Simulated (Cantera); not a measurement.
# Si₃N₄ + C + N₂ (sublimation and decomposition of ceramics)

A closed system holds: 1 mol Si₃N₄, a varied amount of C, 0.044 mol N₂, equilibrated at 5.70 Pa.

These are equilibrium values from Cantera (NASA tables, ideal gas, pure condensed phases), not measurements of a reactor. Candidate condensed phases: C, Si, SiC, Si₃N₄; 20 gas species. Mutual solubility and eutectic melting of coexisting phases are not modelled. Rates play no part.

Stable condensed phases:

```
T in °C \ n(C) in mol
         0.12  0.2 0.28 0.36 0.45 0.53 0.61
   2027     A    A    A    A    A    A    A
   1977     A    A    A    A    A    A    A
   1927     A    A    A    A    A    A    B
   1877     A    A    A    C    C    C    C
   1827     A    C    C    C    C    C    C
   1777     C    C    C    C    C    C    C
   1727     C    C    C    C    C    C    C
   1677     D    D    D    D    D    D    D
   1627     D    D    D    D    D    D    D
   1577     D    D    D    D    D    D    D
```

A: gas only; B: C; C: SiC; D: Si + SiC.
